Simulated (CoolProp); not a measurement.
The fluid at 298.15 K and 0.233 MPa is throttled through a valve to 0.0822 MPa with no heat exchange. The same conditions are run with several fluids, on thermodynamics alone (safety and materials aside).

Computed with CoolProp (reference Helmholtz-energy equation of state of each fluid (R407C: Lemmon 2003; sulfur dioxide: Gao 2016; CF3OCH3 (HFE-143m): Akasaka 2012; CHF3 (R23): Penoncello 2003; CH2F2 (R32): Tillner-Roth 1997)). Blends and air are pseudo-pure fits.

Q: Rank R407C, sulfur dioxide, CF3OCH3 (HFE-143m), CHF3 (R23), CH2F2 (R32) by temperature change (K), highest first.

A: CHF3 (R23) (-1.9), R407C (-3.2), CF3OCH3 (HFE-143m) (-3.8), CH2F2 (R32) (-3.9), sulfur dioxide (-6.0)

```
fluid               final density (kg/m³)
------------------  ---------------------
R407C                                2.93
sulfur dioxide                       2.20
CF3OCH3 (HFE-143m)                   3.43
CHF3 (R23)                           2.35
CH2F2 (R32)                          1.77
```
